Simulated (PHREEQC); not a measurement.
PHREEQC input (ion-association model, wateq4f.dat):

```
SOLUTION 1
  temp 25
  units mmol/kgw
  pH 7 charge
  Cl 41
  S(6) 0.26
  Li 0.52
  C(4) 1 CO2(g) -3.5
END
```

Output (species under 1e-12 mol/kgw left out):

```
Initial solution 1.

-----------------------------Solution composition------------------------------

	Elements           Molality       Moles

	C(4)              1.066e-05   1.066e-05  Equilibrium with CO2(g)
	Cl                4.100e-02   4.100e-02
	Li                5.200e-04   5.200e-04
	S(6)              2.600e-04   2.600e-04

----------------------------Description of solution----------------------------

                                       pH  =   1.454      Charge balance
                                       pe  =   4.000
                        Activity of water  =   0.999
                 Ionic strength (mol/kgw)  =   4.143e-02
                       Mass of water (kg)  =   1.000e+00
                 Total alkalinity (eq/kg)  =  -4.100e-02
                       Total CO2 (mol/kg)  =   1.066e-05
                       Temperature (°C)  =  25.00
                  Electrical balance (eq)  =  -1.434e-17
 Percent error, 100*(Cat-|An|)/(Cat+|An|)  =  -0.00
                               Iterations  =  10
                                  Total H  = 1.110534e+02
                                  Total O  = 5.550728e+01

----------------------------Distribution of species----------------------------

                                               Log       Log       Log    mole V
   Species          Molality    Activity  Molality  Activity     Gamma  cm³/mol

   H+              4.083e-02   3.517e-02    -1.389    -1.454    -0.065      0.00
   H2O             5.551e+01   9.986e-01     1.744    -0.001     0.000     18.07
C(4)          1.066e-05
   CO2             1.066e-05   1.077e-05    -4.972    -4.968     0.004     (0)
   HCO3-           1.621e-10   1.360e-10    -9.790    -9.867    -0.076     (0)
Cl            4.100e-02
   Cl-             4.100e-02   3.383e-02    -1.387    -1.471    -0.084     (0)
Li            5.200e-04
   Li+             5.199e-04   4.384e-04    -3.284    -3.358    -0.074     (0)
   LiSO4-          9.651e-08   8.068e-08    -7.015    -7.093    -0.078     (0)
S(6)          2.600e-04
   HSO4-           1.732e-04   1.442e-04    -3.761    -3.841    -0.080     (0)
   SO4-2           8.666e-05   4.216e-05    -4.062    -4.375    -0.313     (0)
   LiSO4-          9.651e-08   8.068e-08    -7.015    -7.093    -0.078     (0)

------------------------------Saturation indices-------------------------------

  Phase               SI** log IAP   log K(298 K,   1 atm)

  CO2(g)           -3.50     -4.97   -1.47  CO2
  H2(g)           -10.91    -14.06   -3.15  H2
  H2O(g)           -1.51     -0.00    1.51  H2O
  O2(g)           -61.37    -64.27   -2.89  O2

**For a gas, SI = log10(fugacity). Fugacity = pressure * phi / 1 atm.
  For ideal gases, phi = 1.
```

Precipitation was switched off in this run. Rows of some solids may be left out of the saturation table. The pe isn't typed and stays at its default of 4, so the indices of metals, sulfur and redox gases mean little.
